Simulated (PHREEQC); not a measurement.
PHREEQC input (ion-association model, phreeqc.dat):

```
SOLUTION 1
  temp 25
  units mmol/kgw
  pH 7 charge
  Cl 2.52
  Pb 0.16
  Na 2.2
END
```

Output (species under 1e-08 mol/kgw left out):

```
Initial solution 1.

-----------------------------Solution composition------------------------------

	Elements           Molality       Moles

	Cl                2.520e-03   2.520e-03
	Na                2.200e-03   2.200e-03
	Pb                1.600e-04   1.600e-04

----------------------------Description of solution----------------------------

                                       pH  =   5.818      Charge balance
                                       pe  =   4.000
    Specific Conductance (µS/cm,  25°C)  = 309
                        Density (g/cm³)  =   0.99718
                               Volume (L)  =   1.00301
                        Activity of water  =   1.000
                 Ionic strength (mol/kgw)  =   2.655e-03
                       Mass of water (kg)  =   1.000e+00
                 Total alkalinity (eq/kg)  =   4.262e-14
                       Temperature (°C)  =  25.00
                  Electrical balance (eq)  =   6.638e-13
 Percent error, 100*(Cat-|An|)/(Cat+|An|)  =   0.00
                               Iterations  =   5
                                  Total H  = 1.110124e+02
                                  Total O  = 5.550622e+01

----------------------------Distribution of species----------------------------

                                               Log       Log       Log    mole V
   Species          Molality    Activity  Molality  Activity     Gamma  cm³/mol

   H+              1.602e-06   1.520e-06    -5.795    -5.818    -0.023      0.00
   H2O             5.551e+01   9.999e-01     1.744    -0.000     0.000     18.07
Cl            2.520e-03
   Cl-             2.508e-03   2.369e-03    -2.601    -2.625    -0.025     18.09
   PbCl+           1.168e-05   1.103e-05    -4.933    -4.957    -0.025      7.97
   PbCl2           4.141e-08   4.143e-08    -7.383    -7.383     0.000     34.97
Na            2.200e-03
   Na+             2.200e-03   2.080e-03    -2.658    -2.682    -0.024     -1.45
Pb            1.600e-04
   Pb+2            1.467e-04   1.170e-04    -3.834    -3.932    -0.098    -15.48
   PbCl+           1.168e-05   1.103e-05    -4.933    -4.957    -0.025      7.97
   PbOH+           1.588e-06   1.500e-06    -5.799    -5.824    -0.025     (0)
   PbCl2           4.141e-08   4.143e-08    -7.383    -7.383     0.000     34.97

------------------------------Saturation indices-------------------------------

  Phase               SI** log IAP   log K(298 K,   1 atm)

  H2(g)           -19.69    -22.79   -3.10  H2
  H2O(g)           -1.50     -0.00    1.50  H2O
  Halite           -6.88     -5.31    1.57  NaCl
  O2(g)           -43.92    -46.81   -2.89  O2
  Pb(OH)2          -0.45      7.70    8.15  Pb(OH)2

**For a gas, SI = log10(fugacity). Fugacity = pressure * phi / 1 atm.
  For ideal gases, phi = 1.
```

This is a speciation only: nothing precipitates in the calculation. Complexes and solids missing from the database can't appear. Rows of some solids may be left out of the saturation table. The pe isn't typed and stays at its default of 4, so the indices of metals, sulfur and redox gases mean little.
